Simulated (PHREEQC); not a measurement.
A made-up water analysis in mg/kgw, 25 °C, pH 2.41, pe 8.1:

```json
[
 {"constituent": "Na", "mg/kgw": "3060"},
 {"constituent": "K", "mg/kgw": "86.9"},
 {"constituent": "Ca", "mg/kgw": "229"},
 {"constituent": "Mg", "mg/kgw": "30"},
 {"constituent": "Cl", "mg/kgw": "467"},
 {"constituent": "S(6) as SO4", "mg/kgw": "7100"},
 {"constituent": "Cu(2)", "mg/kgw": "3.13"},
 {"constituent": "Ba", "mg/kgw": "2.75"},
 {"constituent": "Fe(3)", "mg/kgw": "124"}
]
```

Cl is adjusted to close the charge balance.
Valence states are taken as typed.

Equilibrium calculation in PHREEQC: ion-association model, wateq4f.dat.

Each row changes one thing in this solution. This is a speciation only: nothing precipitates in the calculation.

```tsv
case	ionic strength (mol/kgw)	HSO4- (mol/kgw)	Ca+2 (mol/kgw)	CaSO4 (mol/kgw)	MgSO4 (mol/kgw)	Mg+2 (mol/kgw)	SI of Gypsum (CaSO4:2H2O)	SI of Jarosite-K (KFe3(SO4)2(OH)6)
as made	0.194	0.00774	0.00292	0.00270	0.000662	0.000572	-0.27	+1.72
Ca from 229 to 687 mg/kgw	0.211	0.00706	0.00931	[?]	0.000624	[?]	+0.18	+1.76
temperature from 25 to 50 °C at the same typed pH	0.189	[?]	0.00285	[?]	0.000785	0.000449	-0.32	+2.83
```

**Question.** Complete the blanks.

**Answer.** 
- Ca from 229 to 687 mg/kgw, CaSO4 (mol/kgw): 0.00758
- Ca from 229 to 687 mg/kgw, Mg+2 (mol/kgw): 0.000610
- temperature from 25 to 50 °C at the same typed pH, HSO4- (mol/kgw): 0.0123
- temperature from 25 to 50 °C at the same typed pH, CaSO4 (mol/kgw): 0.00273

Some of these states are supersaturated (in Barite, Jarosite-K, for instance). Constants without temperature data keep their 25 °C values here.
